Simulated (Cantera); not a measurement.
# Premixed flame

A freely propagating, adiabatic, planar premixed flame of C2H6 : O2 : N2 = 1 : 2.92 : 11 (molar parts), equivalence ratio 1.2, unburnt at 450 K and 0.987 atm; mixture-averaged transport, grid criteria slope 0.08 and curve 0.16, no radiation.

Cantera simulation using GRI-Mech 3.0 (53 species, 325 reactions); the numbers are that mechanism's predictions, not measurements. Burning velocities carry a grid error of a few per cent, more on coarse grids.

```csv
z (mm),T (K),u (m/s),x C2H6,x O2,x NO,x C2H,x CH2O,x CO2
-0.969,450,0.808,0.0669,0.195,<1e-8,<1e-8,9.71e-8,1.69e-7
-0.646,452,0.814,0.0667,0.195,<1e-8,<1e-8,2.44e-6,4.39e-6
-0.485,460,0.831,0.0664,0.193,1.89e-8,<1e-8,1.34e-5,2.47e-5
-0.323,530,0.968,0.0644,0.186,2.22e-7,<1e-8,0.000179,0.000351
-0.162,974,1.83,0.0454,0.145,3.94e-6,<1e-8,0.00179,0.00476
-0.0808,1408,2.72,0.0195,0.100,9.97e-6,5.38e-8,0.00210,0.0122
0,1798,3.55,0.00139,0.0518,1.98e-5,2.73e-6,0.000800,0.0244
0.0808,1974,3.91,6.64e-6,0.0232,3.42e-5,3.48e-6,0.000134,0.0381
0.162,2022,3.99,<1e-8,0.0122,4.61e-5,4.75e-7,1.21e-5,0.0492
0.323,2057,4.04,<1e-8,0.00678,5.61e-5,<1e-8,5.51e-8,0.0606
0.646,2097,4.10,<1e-8,0.00500,6.24e-5,<1e-8,<1e-8,0.0657
1.29,2147,4.18,<1e-8,0.00365,6.97e-5,<1e-8,<1e-8,0.0674
2.58,2198,4.27,<1e-8,0.00228,7.98e-5,<1e-8,<1e-8,0.0687
```
x: mole fraction of selected species; z is measured from the peak of heat release.

| Property | Value |
|---|---|
| laminar burning velocity | 80.6 cm/s |
| thermal thickness | 0.323 mm |
| peak x(C2H) | 4.67e-6 |
| peak x(CH2O) | 0.00226 |
| grid points | 145 |
